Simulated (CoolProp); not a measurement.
A single-stage vapour-compression cycle with the fluid: evaporating at 211.15 K (dew point), condensing at 280.15 K (bubble point), superheat 2 K, subcooling 5 K, compressor efficiency 0.85, no pressure losses. The same conditions are run with several fluids, on thermodynamics alone (safety and materials aside).

Values from CoolProp's reference Helmholtz-energy equation of state of each fluid (R125: Lemmon 2005; R152A: Outcalt 1996; R507A: Lemmon 2003; R22: Kamei 1995; dimethyl ether: Wu 2011; R1234yf: Lemmon 2022). Blends and air are pseudo-pure fits.

```json
[
 {"fluid": "R125", "cooling COP": "1.83", "pressure ratio": "17.1", "discharge temperature (K)": "300.1", "refrigerating effect (kJ/kg)": "98.3", "volumetric capacity (kJ/m³)": "331"},
 {"fluid": "R152A", "cooling COP": "(withheld)", "pressure ratio": "25.6", "discharge temperature (K)": "347.7", "refrigerating effect (kJ/kg)": "259", "volumetric capacity (kJ/m³)": "129"},
 {"fluid": "R507A", "cooling COP": "1.89", "pressure ratio": "17.0", "discharge temperature (K)": "308.9", "refrigerating effect (kJ/kg)": "125", "volumetric capacity (kJ/m³)": "(withheld)"},
 {"fluid": "R22", "cooling COP": "2.01", "pressure ratio": "18.6", "discharge temperature (K)": "358.8", "refrigerating effect (kJ/kg)": "176", "volumetric capacity (kJ/m³)": "292"},
 {"fluid": "dimethyl ether", "cooling COP": "2.07", "pressure ratio": "23.6", "discharge temperature (K)": "345.6", "refrigerating effect (kJ/kg)": "365", "volumetric capacity (kJ/m³)": "(withheld)"},
 {"fluid": "R1234yf", "cooling COP": "1.93", "pressure ratio": "21.4", "discharge temperature (K)": "298.5", "refrigerating effect (kJ/kg)": "120", "volumetric capacity (kJ/m³)": "(withheld)"}
]
```

Problem. Complete the blanks.

Solution. 
- R152A, cooling COP: 2.05
- R507A, volumetric capacity (kJ/m³): 328
- dimethyl ether, volumetric capacity (kJ/m³): 137
- R1234yf, volumetric capacity (kJ/m³): 146
